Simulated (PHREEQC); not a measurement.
Part of a PHREEQC output (ion-association model, phreeqc.dat) (species under 1e-09 mol/kgw left out):

```
Initial solution 1.

-----------------------------Solution composition------------------------------

	Elements           Molality       Moles

	F                 3.430e-02   3.430e-02
	N(-3)             1.740e-02   1.740e-02
	Si                3.200e-03   3.200e-03

----------------------------Description of solution----------------------------

                                       pH  =   3.594      Charge balance
                                       pe  =   4.000
    Specific Conductance (µS/cm,  25°C)  = 1818
                        Density (g/cm³)  =   0.99761
                               Volume (L)  =   1.00345
                        Activity of water  =   0.999
                 Ionic strength (mol/kgw)  =   2.089e-02
                       Mass of water (kg)  =   1.000e+00
                 Total alkalinity (eq/kg)  =  -1.690e-02
                       Temperature (°C)  =  25.00
                  Electrical balance (eq)  =  -1.776e-14
 Percent error, 100*(Cat-|An|)/(Cat+|An|)  =  -0.00
                               Iterations  =   9
                                  Total H  = 1.110861e+02
                                  Total O  = 5.550622e+01

----------------------------Distribution of species----------------------------

                                               Log       Log       Log    mole V
   Species          Molality    Activity  Molality  Activity     Gamma  cm³/mol

   H+              2.869e-04   2.547e-04    -3.542    -3.594    -0.052      0.00
   H2O             5.551e+01   9.994e-01     1.744    -0.000     0.000     18.07
F             3.430e-02
   F-              1.113e-02   9.624e-03    -1.953    -2.017    -0.063     -1.21
   HF              3.658e-03   3.676e-03    -2.437    -2.435     0.002     12.50
   SiF6-2          3.200e-03   1.849e-03    -2.495    -2.733    -0.238     43.00
   HF2-            1.563e-04   1.357e-04    -3.806    -3.867    -0.061     22.17
N(-3)         1.740e-02
   NH4+            1.740e-02   1.495e-02    -1.759    -1.825    -0.066     18.06
   NH3             3.329e-08   3.345e-08    -7.478    -7.476     0.002     24.42
Si            3.200e-03
   SiF6-2          3.200e-03   1.849e-03    -2.495    -2.733    -0.238     43.00
   H4SiO4          3.627e-07   3.645e-07    -6.440    -6.438     0.002     52.08

------------------------------Saturation indices-------------------------------

  Phase               SI** log IAP   log K(298 K,   1 atm)

  Chalcedony       -2.89     -6.44   -3.55  SiO2
  H2(g)           -15.24    -18.34   -3.10  H2
  H2O(g)           -1.50     -0.00    1.50  H2O
  NH3(g)           -9.27     -7.48    1.80  NH3
  O2(g)           -52.81    -55.70   -2.89  O2
  Quartz           -2.46     -6.44   -3.98  SiO2
  SiO2(a)          -3.73     -6.44   -2.71  SiO2

**For a gas, SI = log10(fugacity). Fugacity = pressure * phi / 1 atm.
  For ideal gases, phi = 1.
```

Task: What share of the F does its main species hold, and what mean charge does dissolved F carry?

Result: SiF6-2 holds 56 % of the F; over all its species the charge per F is -0.52.

No solid was allowed to form. Complexes and solids missing from the database can't appear. SiF6-2 is the database's only silicon fluoride. Rows of some solids may be left out of the saturation table. The pe isn't typed and stays at its default of 4, so the indices of metals, sulfur and redox gases mean little. The printed conductance leaves out ions that have no diffusion coefficient in the database.
